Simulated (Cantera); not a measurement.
An adiabatic, constant-volume homogeneous reactor starts with C2H4 : O2 : N2 = 1 : 2.73 : 32.7 (molar parts), equivalence ratio 1.1, at 975 K and 2.96 atm. Integrator tolerance rtol = 1e-08.

Detailed kinetics in Cantera: GRI-Mech 3.0 (53 species, 325 reactions). GRI-Mech 3.0 was tuned for natural gas; its chemistry of ethylene as a main component is partial and can be far from experiment. Below about 1000 K GRI-Mech 3.0 lacks low-temperature oxidation paths.

Question: What does this change do: 2.4 parts H2 added?

Answer: 
```tsv
quantity	before	after
temperature at 0.600 s	975 K	2034 K
equilibrium temperature	2112 K	2034 K
x(C2H4) at 0.600 s	0.0274 (gas-phase equilibrium <1e-12)	<1e-12 (gas-phase equilibrium <1e-12)
x(O2) at 0.600 s	0.0749 (gas-phase equilibrium 1.99e-5)	8.04e-8 (gas-phase equilibrium 8.04e-8)
x(NO2) at 0.600 s	<1e-12 (gas-phase equilibrium 3.83e-9)	1.52e-11 (gas-phase equilibrium 1.36e-11)
x(HCO) at 0.600 s	<1e-12 (gas-phase equilibrium 1.56e-9)	1.22e-8 (gas-phase equilibrium 1.22e-8)
x(O) at 0.600 s	<1e-12 (gas-phase equilibrium 2.65e-6)	9.83e-8 (gas-phase equilibrium 9.83e-8)
time of steepest temperature rise	not reached	59.3 ms
```

Question: What does this change do: pressure from 2.96 atm to 9.87 atm?

Answer: 
```
quantity                                                           before                                    after
---------------------------------  --------------------------------------  ---------------------------------------
temperature at 0.600 s                                              975 K                                   2114 K
equilibrium temperature                                            2112 K                                   2114 K
x(C2H4) at 0.600 s                  0.0274 (gas-phase equilibrium <1e-12)    <1e-12 (gas-phase equilibrium <1e-12)
x(O2) at 0.600 s                   0.0749 (gas-phase equilibrium 1.99e-5)  6.22e-6 (gas-phase equilibrium 6.21e-6)
x(NO2) at 0.600 s                  <1e-12 (gas-phase equilibrium 3.83e-9)  2.07e-9 (gas-phase equilibrium 2.19e-9)
x(HCO) at 0.600 s                  <1e-12 (gas-phase equilibrium 1.56e-9)  2.84e-9 (gas-phase equilibrium 2.84e-9)
x(O) at 0.600 s                    <1e-12 (gas-phase equilibrium 2.65e-6)  8.20e-7 (gas-phase equilibrium 8.19e-7)
time of steepest temperature rise                             not reached                                  0.439 s
```
